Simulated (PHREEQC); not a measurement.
Predominance of Fe at 40 °C: total Fe 1e-08 mol/kgw, in an inert sodium salt; pH is set by adding NaOH or an inert acid, and the ionic strength runs from 0.10 to 0.23 mol/kgw over the map. No CO2 enters from the air. The second axis is log10 of total F in mol/kgw; Fe is present as Fe(3), under 0.21 atm of O2. The run lets Goethite precipitate or redissolve, and no other solid.  Each point names the form that holds most of the Fe.

The numbers come from PHREEQC with the ion-association model, wateq4f.dat.

Problem. Which form predominates at each of these points? (1) pH 1.5, log total F -3.6; (2) pH 1, log total F -2.6; (3) pH 8.5, log total F -2.6; (4) pH 9, log total F -8.6; (5) pH 1.5, log total F -6.6.

Solution. (1) FeF+2; (2) FeF+2; (3) Goethite (solid); (4) Goethite (solid); (5) Fe+3.

Phases and species missing from the database can't appear, and slow reactions may keep a real system off this map. At this temperature some constants are extrapolated from 25 °C, and those without enthalpy data are left unchanged. Fluoro complexes past AlF4- and FeF3 are missing from the database.
